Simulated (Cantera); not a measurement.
Cantera run:

```python
import numpy as np
import cantera as ct

gas_names = """
    N
""".split()
cond_names = """
    VN(s) V2O5(s) V2O5(L) VO(s) VO(L)
""".split()


# ... load() reads the species with a 1 bar reference pressure and builds the phases ...
species = {s.name: s for s in load("nasa_gas.yaml", gas_names) + load("nasa_condensed.yaml", cond_names)}
# Each term lists the table entries of one substance; the one whose range holds T is used.
reactions = {
    '3 VN + V2O5 = 5 VO + 3 N(g)':
        [(-3, ['VN(s)']), (-1, ['V2O5(s)', 'V2O5(L)']), (5, ['VO(s)', 'VO(L)']), (3, ['N'])],
}


def pick(names, T):
    return next(species[n] for n in names if species[n].thermo.min_temp <= T <= species[n].thermo.max_temp)


results = []
for label, terms in reactions.items():
    print(label)
    print("     T/K   dH/kJ  dS/(J/K)   dG/kJ   log10 K")
    for T in [675, 725, 775, 825, 875, 925, 975, 1025, 1075, 1125]:
        used = [(nu, pick(names, T)) for nu, names in terms]
        dH = sum(nu * s.thermo.h(T) for nu, s in used) / 1e6
        dS = sum(nu * s.thermo.s(T) for nu, s in used) / 1e3
        dG = dH - T * dS / 1e3
        logK = -dG * 1e6 / (ct.gas_constant * T * np.log(10))
        results.append((label, T, dH, dS, dG, logK, [s.name for _, s in used]))
        print(f"{T:8g} {dH:8.1f} {dS:8.1f} {dG:8.1f} {logK:8.2f}")
```

It prints:

```
3 VN + V2O5 = 5 VO + 3 N(g)
     T/K   dH/kJ  dS/(J/K)   dG/kJ   log10 K
     675   1470.5    434.6   1177.1   -91.09
     725   1471.3    435.8   1155.4   -83.24
     775   1472.1    436.9   1133.6   -76.40
     825   1473.0    437.9   1111.7   -70.38
     875   1473.9    439.0   1089.8   -65.05
     925   1474.8    440.0   1067.8   -60.30
     975   1411.0    372.3   1048.0   -56.14
    1025   1411.6    373.0   1029.3   -52.45
    1075   1412.4    373.7   1010.7   -49.11
    1125   1413.3    374.5    991.9   -46.06
```

Standard-state values (1 bar) from the NASA 1993 polynomials, evaluated with Cantera. VN, VO: taken at fixed stoichiometry. Condensed species are held in their standard states even where they would react or evaporate.
